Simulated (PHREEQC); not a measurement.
Part of a PHREEQC output (ion-association model, phreeqc.dat) (species under 1e-09 mol/kgw left out):

```
Initial solution 1.

-----------------------------Solution composition------------------------------

	Elements           Molality       Moles

	Ca                2.600e-01   2.600e-01
	Cl                5.212e-01   5.212e-01
	Cu(2)             6.100e-04   6.100e-04
	S(6)              1.300e-02   1.300e-02

----------------------------Description of solution----------------------------

                                       pH  =   1.753      Charge balance
                                       pe  =   4.000
    Specific Conductance (µS/cm,  20°C)  = 40335
                        Density (g/cm³)  =   1.02259
                               Volume (L)  =   1.00746
                        Activity of water  =   0.986
                 Ionic strength (mol/kgw)  =   7.878e-01
                       Mass of water (kg)  =   1.000e+00
                 Total alkalinity (eq/kg)  =  -2.600e-02
                       Temperature (°C)  =  20.00
                  Electrical balance (eq)  =   1.004e-15
 Percent error, 100*(Cat-|An|)/(Cat+|An|)  =   0.00
                               Iterations  =   9
                                  Total H  = 1.110384e+02
                                  Total O  = 5.555822e+01

----------------------------Distribution of species----------------------------

                                               Log       Log       Log    mole V
   Species          Molality    Activity  Molality  Activity     Gamma  cm³/mol

   H+              2.348e-02   1.765e-02    -1.629    -1.753    -0.124      0.00
   H2O             5.551e+01   9.862e-01     1.744    -0.006     0.000     18.05
Ca            2.600e-01
   Ca+2            2.525e-01   6.320e-02    -0.598    -1.199    -0.602    -16.75
   CaSO4           6.375e-03   7.643e-03    -2.196    -2.117     0.079      7.30
   CaHSO4+         1.087e-03   8.277e-04    -2.964    -3.082    -0.118     (0)
Cl            5.212e-01
   Cl-             5.211e-01   3.250e-01    -0.283    -0.488    -0.205     18.66
   CuCl+           1.153e-04   7.149e-05    -3.938    -4.146    -0.207      3.36
   CuCl2           9.853e-06   1.181e-05    -5.006    -4.928     0.079     24.79
   CuCl3-          2.007e-08   1.245e-08    -7.697    -7.905    -0.207     (0)
Cu(2)         6.100e-04
   Cu+2            4.727e-04   1.048e-04    -3.325    -3.980    -0.654    -25.26
   CuCl+           1.153e-04   7.149e-05    -3.938    -4.146    -0.207      3.36
   CuSO4           1.218e-05   1.460e-05    -4.914    -4.836     0.079     12.42
   CuCl2           9.853e-06   1.181e-05    -5.006    -4.928     0.079     24.79
   CuCl3-          2.007e-08   1.245e-08    -7.697    -7.905    -0.207     (0)
S(6)          1.300e-02
   CaSO4           6.375e-03   7.643e-03    -2.196    -2.117     0.079      7.30
   SO4-2           4.095e-03   7.066e-04    -2.388    -3.151    -0.763     16.88
   HSO4-           1.430e-03   1.089e-03    -2.845    -2.963    -0.118     40.62
   CaHSO4+         1.087e-03   8.277e-04    -2.964    -3.082    -0.118     (0)
   CuSO4           1.218e-05   1.460e-05    -4.914    -4.836     0.079     12.42

------------------------------Saturation indices-------------------------------

  Phase               SI** log IAP   log K(293 K,   1 atm)

  Gypsum            0.22     -4.36   -4.58  CaSO4:2H2O
  H2(g)           -11.55    -14.63   -3.09  H2
  H2O(g)           -1.64     -0.01    1.63  H2O
  O2(g)           -61.91    -64.76   -2.85  O2

**For a gas, SI = log10(fugacity). Fugacity = pressure * phi / 1 atm.
  For ideal gases, phi = 1.
```

Question: What share of the Ca does its main species hold, and what mean charge does dissolved Ca carry?

Answer: Ca+2 holds 97 % of the Ca; over all its species the charge per Ca is 1.95.

Precipitation was switched off in this run. The solution is supersaturated, for example in Gypsum, so a real one may precipitate; this is no full list. The ionic strength is past about 0.7 mol/kgw, beyond the range of this activity model, so the values are rough. Rows of some solids may be left out of the saturation table. The pe isn't typed and stays at its default of 4, so the indices of metals, sulfur and redox gases mean little.
